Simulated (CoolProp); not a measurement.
A single-stage vapour-compression cycle with the fluid: evaporating at 285.15 K (dew point), condensing at 333.15 K (bubble point), superheat 5 K, subcooling 2 K, compressor efficiency 0.6, no pressure losses. The same conditions are run with several fluids, on thermodynamics alone (safety and materials aside).

Values from CoolProp's reference Helmholtz-energy equation of state of each fluid (R114: Platzer 1990; diethyl ether: Thol 2014; CF3OCH3 (HFE-143m): Akasaka 2012; R142b: Lemmon 2006; R410A: Lemmon 2003; isobutene: Lemmon 2005). The equations of Platzer and Polt are older, rougher fits. Blends and air are pseudo-pure fits.

```
fluid               cooling COP  pressure ratio  discharge temperature (K)  refrigerating effect (kJ/kg)  volumetric capacity (kJ/m³)
------------------  -----------  --------------  -------------------------  ----------------------------  ---------------------------
R114                       2.77            4.20                      342.5                          89.9                          922
diethyl ether              2.95            5.47                      349.0                           [?]                          [?]
CF3OCH3 (HFE-143m)         2.65            3.71                        [?]                           [?]                         2230
R142b                       [?]            3.95                      359.3                           153                         1510
R410A                      2.29            3.34                      373.8                           128                          [?]
isobutene                   [?]            3.87                      353.7                           269                         1340
```

What belongs in the gaps?


- diethyl ether, refrigerating effect (kJ/kg): 276
- diethyl ether, volumetric capacity (kJ/m³): 368
- CF3OCH3 (HFE-143m), discharge temperature (K): 352.7
- CF3OCH3 (HFE-143m), refrigerating effect (kJ/kg): 124
- R142b, cooling COP: 2.89
- R410A, volumetric capacity (kJ/m³): 5480
- isobutene, cooling COP: 2.88
